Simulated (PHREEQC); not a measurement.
PHREEQC input (ion-association model, wateq4f.dat):

```
SOLUTION 1
  temp 47
  units mmol/kgw
  pH 7 charge
  B 34
  F 136
  Cu(2) 17
  S(6) 5.3
END
```

Output (species under 1e-08 mol/kgw left out):

```
Initial solution 1.

-----------------------------Solution composition------------------------------

	Elements           Molality       Moles

	B                 3.400e-02   3.400e-02
	Cu(2)             1.700e-02   1.700e-02
	F                 1.360e-01   1.360e-01
	S(6)              5.300e-03   5.300e-03

----------------------------Description of solution----------------------------

                                       pH  =   2.171      Charge balance
                                       pe  =   4.000
                        Activity of water  =   0.999
                 Ionic strength (mol/kgw)  =   5.621e-02
                       Mass of water (kg)  =   1.000e+00
                 Total alkalinity (eq/kg)  =  -1.126e-01
                       Temperature (°C)  =  47.00
                  Electrical balance (eq)  =  -7.903e-13
 Percent error, 100*(Cat-|An|)/(Cat+|An|)  =  -0.00
                               Iterations  =  10
                                  Total H  = 1.110417e+02
                                  Total O  = 5.553674e+01

----------------------------Distribution of species----------------------------

                                               Log       Log       Log    mole V
   Species          Molality    Activity  Molality  Activity     Gamma  cm³/mol

   H+              7.998e-03   6.749e-03    -2.097    -2.171    -0.074      0.00
   H2O             5.551e+01   9.987e-01     1.744    -0.001     0.000     18.21
B             3.400e-02
   BF4-            2.965e-02   2.327e-02    -1.528    -1.633    -0.105     (0)
   H3BO3           2.254e-03   2.283e-03    -2.647    -2.641     0.006     (0)
   BF3OH-          1.625e-03   1.276e-03    -2.789    -2.894    -0.105     (0)
   BF2(OH)2-       4.688e-04   3.679e-04    -3.329    -3.434    -0.105     (0)
   BF(OH)3-        9.771e-07   7.668e-07    -6.010    -6.115    -0.105     (0)
Cu(2)         1.700e-02
   Cu+2            1.526e-02   6.938e-03    -1.817    -2.159    -0.342     (0)
   CuSO4           1.615e-03   1.636e-03    -2.792    -2.786     0.006     (0)
   CuF+            1.284e-04   1.037e-04    -3.891    -3.984    -0.093     (0)
   CuOH+           1.280e-08   1.027e-08    -7.893    -7.989    -0.096     (0)
F             1.360e-01
   BF4-            2.965e-02   2.327e-02    -1.528    -1.633    -0.105     (0)
   HF              1.028e-02   1.041e-02    -1.988    -1.982     0.006     (0)
   BF3OH-          1.625e-03   1.276e-03    -2.789    -2.894    -0.105     (0)
   F-              8.545e-04   6.807e-04    -3.068    -3.167    -0.099     (0)
   BF2(OH)2-       4.688e-04   3.679e-04    -3.329    -3.434    -0.105     (0)
   CuF+            1.284e-04   1.037e-04    -3.891    -3.984    -0.093     (0)
   H2F2            1.221e-04   1.237e-04    -3.913    -3.908     0.006     (0)
   HF2-            3.829e-05   3.050e-05    -4.417    -4.516    -0.099     (0)
   BF(OH)3-        9.771e-07   7.668e-07    -6.010    -6.115    -0.105     (0)
S(6)          5.300e-03
   SO4-2           2.316e-03   1.002e-03    -2.635    -2.999    -0.364     (0)
   CuSO4           1.615e-03   1.636e-03    -2.792    -2.786     0.006     (0)
   HSO4-           1.369e-03   1.105e-03    -2.864    -2.957    -0.093     (0)

------------------------------Saturation indices-------------------------------

  Phase               SI** log IAP   log K(320 K,   1 atm)

  Antlerite        -9.08     -0.79    8.29  Cu3(OH)4SO4
  Brochantite     -13.95      1.39   15.34  Cu4(OH)6SO4
  Chalcanthite     -2.59     -5.16   -2.57  CuSO4:5H2O
  Cu(OH)2          -5.69      2.18    7.87  Cu(OH)2
  CuF2             -7.20     -8.49   -1.29  CuF2
  CuF2:2H2O        -3.76     -8.49   -4.73  CuF2:2H2O
  CuOCuSO4        -12.71     -2.98    9.74  CuO:CuSO4
  CuSO4            -7.25     -5.16    2.10  CuSO4
  H2(g)           -12.34    -15.58   -3.24  H2
  H2O(g)           -0.98     -0.00    0.98  H2O
  Langite         -13.41      1.39   14.79  Cu4(OH)6SO4:H2O
  O2(g)           -51.59    -54.61   -3.02  O2
  Tenorite         -4.67      2.18    6.85  CuO

**For a gas, SI = log10(fugacity). Fugacity = pressure * phi / 1 atm.
  For ideal gases, phi = 1.
```

Precipitation was switched off in this run. Species that the database lacks are ignored. Away from 25 °C the constants follow the database's enthalpies or fits; those with neither stay at their 25 °C values. Real BF4- forms and hydrolyses slowly; the run takes it at equilibrium. Rows of some solids may be left out of the saturation table. The pe isn't typed and stays at its default of 4, so the indices of metals, sulfur and redox gases mean little. Solids whose constants lack an enthalpy keep their 25 °C log K in the table.
